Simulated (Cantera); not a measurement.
Input: 1 mol SiH2Cl2, a varied amount of H2O, 6.4 mol N2, equilibrated at 0.00570 bar.

These are equilibrium values from Cantera (NASA tables, ideal gas, pure condensed phases), not measurements of a reactor. Candidate condensed phases: H2O, NH4Cl, Si, SiO2, Si2N2O, Si3N4; 47 gas species. N2 is the only nitrogen source here; it is nearly inert below about 1500 K, so the nitride shown seldom forms there in practice. Mutual solubility and eutectic melting of coexisting phases are not modelled. The tables' values for SiCl3 are old estimates. The tables hold silica as quartz up to 1696 K and as liquid above; real silica turns to tridymite and cristobalite and melts near 1996 K. Rates play no part.

Question: What condenses at these points (T in °C, n(H2O) in mol): (1202, 1.1); (1302, 1.8); (1452, 0.11); (1452, 0.72); (1152, 1.8); (1302, 0.11); (1452, 0.28); (1252, 0.11)?

Answer: 
```
T (°C)  n(H2O) in mol  condensed phases  Si condensed (%)
------  -------------  ----------------  ----------------
1202              1.1     SiO2 + Si2N2O              98.2
1302              1.8              SiO2              81.7
1452             0.11             Si3N4              14.8
1452             0.72          gas only               0.0
1152              1.8     SiO2 + Si2N2O              99.5
1302             0.11    Si2N2O + Si3N4              45.7
1452             0.28            Si2N2O              11.7
1252             0.11    Si2N2O + Si3N4              54.4
```
